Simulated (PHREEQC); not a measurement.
Part of a PHREEQC output (ion-association model, phreeqc.dat) (species under 1e-09 mol/kgw left out):

```
Initial solution 1.

-----------------------------Solution composition------------------------------

	Elements           Molality       Moles

	S(6)              2.510e-01   2.510e-01
	Zn                1.900e-01   1.900e-01

----------------------------Description of solution----------------------------

                                       pH  =   1.404      Charge balance
                                       pe  =   4.000
    Specific Conductance (µS/cm,  25°C)  = 26339
                        Density (g/cm³)  =   1.03079
                               Volume (L)  =   1.00569
                        Activity of water  =   0.994
                 Ionic strength (mol/kgw)  =   4.378e-01
                       Mass of water (kg)  =   1.000e+00
                 Total alkalinity (eq/kg)  =  -1.220e-01
                       Temperature (°C)  =  25.00
                  Electrical balance (eq)  =  -8.264e-10
 Percent error, 100*(Cat-|An|)/(Cat+|An|)  =  -0.00
                               Iterations  =   9
                                  Total H  = 1.111344e+02
                                  Total O  = 5.651022e+01

----------------------------Distribution of species----------------------------

                                               Log       Log       Log    mole V
   Species          Molality    Activity  Molality  Activity     Gamma  cm³/mol

   H+              5.129e-02   3.943e-02    -1.290    -1.404    -0.114      0.00
   H2O             5.551e+01   9.936e-01     1.744    -0.003     0.000     18.07
S(6)          2.510e-01
   HSO4-           7.071e-02   5.169e-02    -1.151    -1.287    -0.136     40.83
   ZnSO4           6.383e-02   7.060e-02    -1.195    -1.151     0.044     21.71
   SO4-2           6.225e-02   1.348e-02    -1.206    -1.870    -0.664     16.89
   Zn(SO4)2-2      2.710e-02   7.737e-03    -1.567    -2.111    -0.544     -7.50
Zn            1.900e-01
   Zn+2            9.907e-02   2.234e-02    -1.004    -1.651    -0.647    -24.24
   ZnSO4           6.383e-02   7.060e-02    -1.195    -1.151     0.044     21.71
   Zn(SO4)2-2      2.710e-02   7.737e-03    -1.567    -2.111    -0.544     -7.50

------------------------------Saturation indices-------------------------------

  Phase               SI** log IAP   log K(298 K,   1 atm)

  H2(g)           -10.86    -13.96   -3.10  H2
  H2O(g)           -1.51     -0.00    1.50  H2O
  O2(g)           -61.58    -64.47   -2.89  O2
  Zn(OH)2(e)      -10.35      1.15   11.50  Zn(OH)2

**For a gas, SI = log10(fugacity). Fugacity = pressure * phi / 1 atm.
  For ideal gases, phi = 1.
```

Q: What share of the S does its main species hold, and what mean charge does dissolved S carry?

A: HSO4- holds 28 % of the S; over all its species the charge per S is -0.99.

This is a speciation only: nothing precipitates in the calculation. Rows of some solids may be left out of the saturation table. The pe isn't typed and stays at its default of 4, so the indices of metals, sulfur and redox gases mean little. The printed conductance leaves out ions that have no diffusion coefficient in the database.
